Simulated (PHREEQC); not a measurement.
PHREEQC input (ion-association model, phreeqc.dat):

```
SOLUTION 1
  temp 25
  units mol/kgw
  pH 7 charge
  Cl 0.00017
  Cd 8.5e-05
  Na 0.00011
END
```

Output (species under 1e-08 mol/kgw left out):

```
Initial solution 1.

-----------------------------Solution composition------------------------------

	Elements           Molality       Moles

	Cd                8.500e-05   8.500e-05
	Cl                1.700e-04   1.700e-04
	Na                1.100e-04   1.100e-04

----------------------------Description of solution----------------------------

                                       pH  =   9.809      Charge balance
                                       pe  =   4.000
    Specific Conductance (µS/cm,  25°C)  = 36
                        Density (g/cm³)  =   0.99706
                               Volume (L)  =   1.00297
                        Activity of water  =   1.000
                 Ionic strength (mol/kgw)  =   2.830e-04
                       Mass of water (kg)  =   1.000e+00
                 Total alkalinity (eq/kg)  =   1.100e-04
                       Temperature (°C)  =  25.00
                  Electrical balance (eq)  =   5.816e-14
 Percent error, 100*(Cat-|An|)/(Cat+|An|)  =   0.00
                               Iterations  =   5
                                  Total H  = 1.110125e+02
                                  Total O  = 5.550633e+01

----------------------------Distribution of species----------------------------

                                               Log       Log       Log    mole V
   Species          Molality    Activity  Molality  Activity     Gamma  cm³/mol

   OH-             6.643e-05   6.515e-05    -4.178    -4.186    -0.008     -4.12
   H2O             5.551e+01   1.000e+00     1.744    -0.000     0.000     18.07
Cd            8.500e-05
   Cd+2            4.912e-05   4.547e-05    -4.309    -4.342    -0.034    -18.80
   CdOH+           2.482e-05   2.434e-05    -4.605    -4.614    -0.008     (0)
   Cd(OH)2         8.415e-06   8.416e-06    -5.075    -5.075     0.000     (0)
   CdOHCl          1.895e-06   1.895e-06    -5.722    -5.722     0.000     (0)
   CdCl+           7.268e-07   7.129e-07    -6.139    -6.147    -0.008      5.81
Cl            1.700e-04
   Cl-             1.674e-04   1.642e-04    -3.776    -3.785    -0.008     18.06
   CdOHCl          1.895e-06   1.895e-06    -5.722    -5.722     0.000     (0)
   CdCl+           7.268e-07   7.129e-07    -6.139    -6.147    -0.008      5.81
Na            1.100e-04
   Na+             1.100e-04   1.079e-04    -3.959    -3.967    -0.008     -1.50

------------------------------Saturation indices-------------------------------

  Phase               SI** log IAP   log K(298 K,   1 atm)

  Cd(OH)2           1.63     15.28   13.65  Cd(OH)2
  H2(g)           -27.67    -30.77   -3.10  H2
  H2O(g)           -1.50     -0.00    1.50  H2O
  Halite           -9.32     -7.75    1.57  NaCl
  O2(g)           -27.95    -30.85   -2.89  O2

**For a gas, SI = log10(fugacity). Fugacity = pressure * phi / 1 atm.
  For ideal gases, phi = 1.
```

This is a speciation only: nothing precipitates in the calculation. Saturation is exceeded, for instance for Cd(OH)2; the values hold only as long as no solid forms. Rows of some solids may be left out of the saturation table. The pe isn't typed and stays at its default of 4, so the indices of metals, sulfur and redox gases mean little. The printed conductance leaves out ions that have no diffusion coefficient in the database.
